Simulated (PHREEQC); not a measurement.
NaHCO3 is added in steps, without added water, to 1 kg of water holding 0.0048 mol/kgw HF, 5.5e-05 mol/kgw H2SiF6 and 0.00032 mol/kgw H3PO4, at 82 °C. Oxygen alone is held at its pressure in air (log pO2 = -0.68). The system is closed to CO2. Only these solids could form: Quartz.

Base run: PHREEQC, ion-association model, phreeqc.dat. Each further column changes one thing. The table gives pH.

```json
[
 {"NaHCO3 added (mol)": "0", "base": "2.96", "diluted 10-fold with water": "3.58", "0.00056 mol/kgw HBr added": "2.84", "diluted 2-fold with water": "3.14", "no solid may form": "2.96"},
 {"NaHCO3 added (mol)": "0.0004781", "base": "3.07", "diluted 10-fold with water": "[?]", "0.00056 mol/kgw HBr added": "2.94", "diluted 2-fold with water": "3.32", "no solid may form": "3.07"},
 {"NaHCO3 added (mol)": "0.0009562", "base": "3.19", "diluted 10-fold with water": "6.20", "0.00056 mol/kgw HBr added": "3.05", "diluted 2-fold with water": "3.53", "no solid may form": "3.19"},
 {"NaHCO3 added (mol)": "0.001594", "base": "3.36", "diluted 10-fold with water": "6.60", "0.00056 mol/kgw HBr added": "3.21", "diluted 2-fold with water": "3.85", "no solid may form": "3.36"},
 {"NaHCO3 added (mol)": "0.002072", "base": "3.48", "diluted 10-fold with water": "[?]", "0.00056 mol/kgw HBr added": "3.33", "diluted 2-fold with water": "[?]", "no solid may form": "3.48"},
 {"NaHCO3 added (mol)": "0.00255", "base": "3.61", "diluted 10-fold with water": "6.87", "0.00056 mol/kgw HBr added": "3.46", "diluted 2-fold with water": "4.69", "no solid may form": "3.61"},
 {"NaHCO3 added (mol)": "0.003028", "base": "3.75", "diluted 10-fold with water": "6.95", "0.00056 mol/kgw HBr added": "3.59", "diluted 2-fold with water": "5.42", "no solid may form": "3.75"},
 {"NaHCO3 added (mol)": "0.003506", "base": "3.90", "diluted 10-fold with water": "[?]", "0.00056 mol/kgw HBr added": "3.72", "diluted 2-fold with water": "5.78", "no solid may form": "3.90"},
 {"NaHCO3 added (mol)": "0.004144", "base": "4.13", "diluted 10-fold with water": "7.10", "0.00056 mol/kgw HBr added": "3.92", "diluted 2-fold with water": "6.03", "no solid may form": "4.13"},
 {"NaHCO3 added (mol)": "0.004622", "base": "4.35", "diluted 10-fold with water": "[?]", "0.00056 mol/kgw HBr added": "4.09", "diluted 2-fold with water": "6.15", "no solid may form": "4.35"},
 {"NaHCO3 added (mol)": "0.0051", "base": "4.66", "diluted 10-fold with water": "7.20", "0.00056 mol/kgw HBr added": "4.30", "diluted 2-fold with water": "6.24", "no solid may form": "4.66"}
]
```

Task: Complete the blanks.

Result: 
- 0.0004781, diluted 10-fold with water: 4.61
- 0.002072, diluted 10-fold with water: 6.75
- 0.002072, diluted 2-fold with water: 4.16
- 0.003506, diluted 10-fold with water: 7.03
- 0.004622, diluted 10-fold with water: 7.15

Away from 25 °C the constants follow the database's enthalpies or fits; those with neither stay at their 25 °C values. SiF6-2 is the database's only silicon fluoride.
